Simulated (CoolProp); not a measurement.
Vapour-liquid equilibrium of R125 (1) + CF3OCH3 (HFE-143m) (2) at 270.2 K; x and y are mole fractions of (1).

The numbers come from the multi-fluid Helmholtz-energy mixture model, Lemmon 2005 and Akasaka 2012; pair parameters Bell 2016 in CoolProp.

Task: Give the bubble pressure and the first vapour's composition at x = 0.25, 0.65, 0.85. Is there an azeotrope?

Result: x = 0.25: 0.3162 MPa, y = 0.437; x = 0.65: 0.4683 MPa, y = 0.814; x = 0.85: 0.5484 MPa, y = 0.930. No azeotrope shows between x = 0.05 and 0.95.

The pair parameters rest on a limited set of measurements; away from them the model extrapolates.
